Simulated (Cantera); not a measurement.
What does this Cantera script print?

```python
import numpy as np
import cantera as ct

gas_names = """
    O2 N2
""".split()
cond_names = """
    V(cr) VN(s) VO(s) V2O3(s) V2O4(II) V2O5(L)
""".split()


def load(file, names, dense=False):
    # The tables refer to 1 bar. Condensed volumes are neglected.
    table = {s.name: s for s in ct.Species.list_from_file(file)}
    out = []
    for n in names:
        d = dict(table[n].input_data)
        d["thermo"] = dict(d["thermo"], **{"reference-pressure": 1e5})
        if dense:
            d["equation-of-state"] = {"model": "constant-volume", "density": "1e6 g/cm^3"}
        out.append(ct.Species.from_dict(d))
    return out


species = {s.name: s for s in load("nasa_gas.yaml", gas_names) + load("nasa_condensed.yaml", cond_names)}
T = 1075
g = {n: (s.thermo.h(T) - T * s.thermo.s(T)) / (ct.gas_constant * T * np.log(10)) for n, s in species.items()}
valid = cond_names  # the entries whose range holds T


def stable(la, lb):
    # potentials (over RT ln 10) of the two non-metals from log10 p(O2) and log10 p(N2) in bar
    mu = {}
    mu["O"] = (g["O2"] + la) / 2
    mu["N"] = (g["N2"] + lb) / 2
    cost = {}
    for n in valid:
        c = species[n].composition
        cost[n] = (g[n] - sum(c.get(e, 0) * m for e, m in mu.items())) / c["V"]
    return min(cost, key=cost.get)


results = []
for lb in [0, -1.3, -2.6, -3.9, -5.1, -6.4, -7.7, -9, -10.3, -11.6, -12.9, -14.1, -15.4, -16.7, -18]:
    row = [stable(la, lb) for la in [-29, -27.1, -25.1, -23.2, -21.3, -19.3, -17.4, -15.5, -13.5, -11.6, -9.7, -7.7, -5.8, -3.9, -1.9, 0]]
    results.append(row)
    print(f"{lb:6.1f}  " + " ".join(f"{valid.index(n):x}" for n in row))
print("key: " + ", ".join(f"{i:x} {n}" for i, n in enumerate(valid)))
```

Result:

```
   0.0  1 1 1 1 3 3 3 3 3 4 4 4 4 4 5 5
  -1.3  1 1 1 3 3 3 3 3 3 4 4 4 4 4 5 5
  -2.6  1 1 1 3 3 3 3 3 3 4 4 4 4 4 5 5
  -3.9  1 1 1 3 3 3 3 3 3 4 4 4 4 4 5 5
  -5.1  1 1 3 3 3 3 3 3 3 4 4 4 4 4 5 5
  -6.4  1 1 3 3 3 3 3 3 3 4 4 4 4 4 5 5
  -7.7  1 2 3 3 3 3 3 3 3 4 4 4 4 4 5 5
  -9.0  2 2 3 3 3 3 3 3 3 4 4 4 4 4 5 5
 -10.3  2 2 3 3 3 3 3 3 3 4 4 4 4 4 5 5
 -11.6  2 2 3 3 3 3 3 3 3 4 4 4 4 4 5 5
 -12.9  2 2 3 3 3 3 3 3 3 4 4 4 4 4 5 5
 -14.1  2 2 3 3 3 3 3 3 3 4 4 4 4 4 5 5
 -15.4  2 2 3 3 3 3 3 3 3 4 4 4 4 4 5 5
 -16.7  2 2 3 3 3 3 3 3 3 4 4 4 4 4 5 5
 -18.0  2 2 3 3 3 3 3 3 3 4 4 4 4 4 5 5
key: 0 V(cr), 1 VN(s), 2 VO(s), 3 V2O3(s), 4 V2O4(II), 5 V2O5(L)
```

Standard-state values (1 bar) from the NASA 1993 polynomials, evaluated with Cantera. VN, VO: taken at fixed stoichiometry. Not in the tables: V3O5 to V6O13, V2N.
